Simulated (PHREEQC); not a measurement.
0.18 mol of Pyrite (FeS2) reacts with 1 kg of water holding 0.024 mol HCl at 25 °C by the database's rate law, with log area 0.5 (m² per mol), exponents 0.67, 0.5 (O2) and -0.11 (H+). Oxygen is held at 0.21 atm. The system is closed to CO2. Nothing may precipitate in this run.

The numbers come from PHREEQC with the ion-association model, phreeqc.dat.

```json
[
 {"time (s)": "62500", "pH": "1.67", "dissolved Fe (mol/kgw)": "5.65e-6", "dissolved S (mol/kgw)": "1.13e-5"},
 {"time (s)": "125000", "pH": "1.67", "dissolved Fe (mol/kgw)": "1.13e-5", "dissolved S (mol/kgw)": "2.26e-5"},
 {"time (s)": "187500", "pH": "1.67", "dissolved Fe (mol/kgw)": "1.69e-5", "dissolved S (mol/kgw)": "3.39e-5"},
 {"time (s)": "250000", "pH": "1.67", "dissolved Fe (mol/kgw)": "2.26e-5", "dissolved S (mol/kgw)": "4.52e-5"},
 {"time (s)": "312500", "pH": "1.67", "dissolved Fe (mol/kgw)": "2.82e-5", "dissolved S (mol/kgw)": "5.65e-5"},
 {"time (s)": "375000", "pH": "1.67", "dissolved Fe (mol/kgw)": "3.39e-5", "dissolved S (mol/kgw)": "6.78e-5"},
 {"time (s)": "437500", "pH": "1.67", "dissolved Fe (mol/kgw)": "3.95e-5", "dissolved S (mol/kgw)": "7.91e-5"},
 {"time (s)": "500000", "pH": "1.67", "dissolved Fe (mol/kgw)": "4.52e-5", "dissolved S (mol/kgw)": "9.04e-5"},
 {"time (s)": "562500", "pH": "1.67", "dissolved Fe (mol/kgw)": "5.08e-5", "dissolved S (mol/kgw)": "0.000102"},
 {"time (s)": "625000", "pH": "1.67", "dissolved Fe (mol/kgw)": "5.65e-5", "dissolved S (mol/kgw)": "0.000113"},
 {"time (s)": "687500", "pH": "1.67", "dissolved Fe (mol/kgw)": "6.21e-5", "dissolved S (mol/kgw)": "0.000124"},
 {"time (s)": "750000", "pH": "1.67", "dissolved Fe (mol/kgw)": "6.78e-5", "dissolved S (mol/kgw)": "0.000136"},
 {"time (s)": "812500", "pH": "1.67", "dissolved Fe (mol/kgw)": "7.34e-5", "dissolved S (mol/kgw)": "0.000147"},
 {"time (s)": "875000", "pH": "1.67", "dissolved Fe (mol/kgw)": "7.91e-5", "dissolved S (mol/kgw)": "0.000158"},
 {"time (s)": "937500", "pH": "1.67", "dissolved Fe (mol/kgw)": "8.47e-5", "dissolved S (mol/kgw)": "0.000169"},
 {"time (s)": "1000000", "pH": "1.67", "dissolved Fe (mol/kgw)": "9.04e-5", "dissolved S (mol/kgw)": "0.000181"}
]
```

Along this series the solution becomes supersaturated in solids that the run did not let form, among them Hematite.
